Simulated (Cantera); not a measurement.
## Reactions in the system C-H-Mg-O

Cantera with NASA thermochemical tables; ideal gases at 1 bar, condensed phases pure. Values are per mole of reaction as written; species without (g) are pure solids or liquids, kept so even where they would boil at 1 bar.

2 Mg(OH)2 + C2H4(g) + 2 C3H8(g) → 2 Mg(g) + 4 C2H5OH(g)

| T (K) | ΔH° (kJ) | ΔS° (J/K) | ΔG° (kJ) | log10 K |
|---|---|---|---|---|
| 423 | 1354.1 | 515.0 | 1136.2 | -140.31 |
| 448 | 1352.6 | 511.5 | 1123.4 | -130.98 |
| 473 | 1351.0 | 508.2 | 1110.6 | -122.65 |
| 498 | 1349.5 | 505.0 | 1098.0 | -115.16 |
| 523 | 1347.9 | 501.9 | 1085.4 | -108.40 |
| 548 | 1346.3 | 499.0 | 1072.9 | -102.26 |
| 573 | 1344.8 | 496.2 | 1060.4 | -96.67 |
| 598 | 1343.2 | 493.6 | 1048.1 | -91.55 |
| 623 | 1341.7 | 491.0 | 1035.8 | -86.84 |
| 648 | 1340.1 | 488.6 | 1023.5 | -82.50 |

3 Mg(OH)2 → 6 H(g) + 3 MgO + O3(g)

```tsv
T (K)	ΔH° (kJ)	ΔS° (J/K)	ΔG° (kJ)	log10 K
423	2423.7	828.9	2073.1	-256.00
448	2424.2	829.8	2052.4	-239.29
473	2424.5	830.6	2031.6	-224.35
498	2424.8	831.1	2010.8	-210.91
523	2425.0	831.6	1990.1	-198.75
548	2425.2	831.9	1969.3	-187.71
573	2425.3	832.2	1948.5	-177.62
598	2425.4	832.4	1927.7	-168.38
623	2425.5	832.5	1906.8	-159.88
648	2425.6	832.6	1886.0	-152.03
```

4 Mg(OH)2 + 6 C2H5OH(g) → MgCO3 + 11 CH3OH(g) + 3 Mg(g)

```tsv
T (K)	ΔH° (kJ)	ΔS° (J/K)	ΔG° (kJ)	log10 K
423	2213.4	1173.8	1716.9	-212.01
448	2209.8	1165.5	1687.7	-196.77
473	2206.1	1157.5	1658.6	-183.16
498	2202.3	1149.6	1629.8	-170.94
523	2198.4	1141.9	1601.1	-159.91
548	2194.4	1134.6	1572.7	-149.90
573	2190.5	1127.5	1544.4	-140.78
598	2186.5	1120.8	1516.3	-132.44
623	2182.6	1114.3	1488.4	-124.79
648	2178.7	1108.2	1460.6	-117.73
```

2 Mg(OH)2 → 2 Mg + O2(g) + 2 H2O(g)

| T (K) | ΔH° (kJ) | ΔS° (J/K) | ΔG° (kJ) | log10 K |
|---|---|---|---|---|
| 423 | 1362.8 | 513.4 | 1145.6 | -141.46 |
| 448 | 1361.8 | 511.3 | 1132.8 | -132.08 |
| 473 | 1360.8 | 509.1 | 1120.0 | -123.69 |
| 498 | 1359.8 | 506.9 | 1107.3 | -116.15 |
| 523 | 1358.7 | 504.8 | 1094.7 | -109.33 |
| 548 | 1357.5 | 502.6 | 1082.1 | -103.14 |
| 573 | 1356.4 | 500.5 | 1069.6 | -97.50 |
| 598 | 1355.2 | 498.5 | 1057.1 | -92.33 |
| 623 | 1354.0 | 496.5 | 1044.6 | -87.58 |
| 648 | 1352.8 | 494.6 | 1032.2 | -83.21 |
